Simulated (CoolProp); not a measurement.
A single-stage vapour-compression cycle with the fluid: evaporating at 247.15 K (dew point), condensing at 307.15 K (bubble point), superheat 5 K, subcooling 8 K, compressor efficiency 0.75, no pressure losses. The same conditions are run with several fluids, on thermodynamics alone (safety and materials aside).

Model: reference Helmholtz-energy equation of state of each fluid (sulfur dioxide: Gao 2016; propylene: Lemmon 2013; hydrogen sulfide: Lemmon 2006; carbonyl sulfide: Lemmon 2006; R1123: Akasaka 2020; R507A: Lemmon 2003), in CoolProp. Blends and air are pseudo-pure fits.

```csv
fluid,cooling COP,pressure ratio,discharge temperature (K),refrigerating effect (kJ/kg),volumetric capacity (kJ/m³)
sulfur dioxide,2.50,11.2,460.3,335,488
propylene,2.45,(withheld),(withheld),293,1540
hydrogen sulfide,2.41,5.66,424.2,398,3040
carbonyl sulfide,(withheld),5.79,(withheld),(withheld),1900
R1123,2.21,5.66,340.5,(withheld),2510
R507A,2.28,6.46,329.6,(withheld),1470
```

**Question.** Fill in the missing entries.

**Answer.** 
- propylene, pressure ratio: 5.83
- propylene, discharge temperature (K): 344.1
- carbonyl sulfide, cooling COP: 2.49
- carbonyl sulfide, discharge temperature (K): 392.2
- carbonyl sulfide, refrigerating effect (kJ/kg): 228
- R1123, refrigerating effect (kJ/kg): 124
- R507A, refrigerating effect (kJ/kg): 115
